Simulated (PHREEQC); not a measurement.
Part of a PHREEQC output (ion-association model, wateq4f.dat) (species under 1e-09 mol/kgw left out):

```
Initial solution 1.

-----------------------------Solution composition------------------------------

	Elements           Molality       Moles

	As(5)             1.300e-02   1.300e-02
	C(4)              1.066e-05   1.066e-05  Equilibrium with CO2(g)
	Cl                5.940e-05   5.940e-05
	F                 8.660e-02   8.660e-02
	N(-3)             1.300e-03   1.300e-03
	Si                1.400e-02   1.400e-02

----------------------------Description of solution----------------------------

                                       pH  =   1.613      Charge balance
                                       pe  =   4.000
                        Activity of water  =   0.999
                 Ionic strength (mol/kgw)  =   4.301e-02
                       Mass of water (kg)  =   1.000e+00
                 Total alkalinity (eq/kg)  =  -9.836e-02
                       Total CO2 (mol/kg)  =   1.066e-05
                       Temperature (°C)  =  25.00
                  Electrical balance (eq)  =  -4.316e-11
 Percent error, 100*(Cat-|An|)/(Cat+|An|)  =  -0.00
                               Iterations  =  10
                                  Total H  = 1.110910e+02
                                  Total O  = 5.556072e+01

----------------------------Distribution of species----------------------------

                                               Log       Log       Log    mole V
   Species          Molality    Activity  Molality  Activity     Gamma  cm³/mol

   H+              2.833e-02   2.436e-02    -1.548    -1.613    -0.066      0.00
   H2O             5.551e+01   9.989e-01     1.744    -0.000     0.000     18.07
As(5)         1.300e-02
   H3AsO4          1.040e-02   1.050e-02    -1.983    -1.979     0.004     (0)
   H2AsO4-         2.604e-03   2.160e-03    -2.584    -2.665    -0.081     (0)
   HAsO4-2         1.294e-08   6.136e-09    -7.888    -8.212    -0.324     (0)
C(4)          1.066e-05
   CO2             1.066e-05   1.077e-05    -4.972    -4.968     0.004     (0)
Cl            5.940e-05
   Cl-             5.940e-05   4.887e-05    -4.226    -4.311    -0.085     (0)
F             8.660e-02
   SiF6-2          1.338e-02   6.470e-03    -1.874    -2.189    -0.316     (0)
   HF              5.925e-03   5.984e-03    -2.227    -2.223     0.004     (0)
   F-              1.994e-04   1.638e-04    -3.700    -3.786    -0.085     (0)
   H2F2            9.239e-05   9.331e-05    -4.034    -4.030     0.004     (0)
   HF2-            4.578e-06   3.761e-06    -5.339    -5.425    -0.085     (0)
N(-3)         1.300e-03
   NH4+            1.300e-03   1.079e-03    -2.886    -2.967    -0.081     (0)
Si            1.400e-02
   SiF6-2          1.338e-02   6.470e-03    -1.874    -2.189    -0.316     (0)
   H4SiO4          6.197e-04   6.259e-04    -3.208    -3.204     0.004     (0)

------------------------------Saturation indices-------------------------------

  Phase               SI** log IAP   log K(298 K,   1 atm)

  As2O5(cr)       -12.18     -3.96    8.23  As2O5
  Chalcedony        0.35     -3.20   -3.55  SiO2
  CO2(g)           -3.50     -4.97   -1.47  CO2
  Cristobalite      0.38     -3.20   -3.59  SiO2
  H2(g)           -11.23    -14.38   -3.15  H2
  H2O(g)           -1.51     -0.00    1.51  H2O
  NH3(g)          -12.37    -10.60    1.77  NH3
  O2(g)           -60.74    -63.63   -2.89  O2
  Quartz            0.78     -3.20   -3.98  SiO2
  Silicagel        -0.18     -3.20   -3.02  SiO2
  SiO2(a)          -0.49     -3.20   -2.71  SiO2

**For a gas, SI = log10(fugacity). Fugacity = pressure * phi / 1 atm.
  For ideal gases, phi = 1.
```

Question: What share of the As does its main species hold, and what mean charge does dissolved As carry?

Answer: H3AsO4 holds 80 % of the As; over all its species the charge per As is -0.20.

This is a speciation only: nothing precipitates in the calculation. Examples of supersaturated solids here: Quartz (slow to form), Chalcedony (slow to form). Others may be too. SiF6-2 is the database's only silicon fluoride. Rows of some solids may be left out of the saturation table. The pe isn't typed and stays at its default of 4, so the indices of metals, sulfur and redox gases mean little.
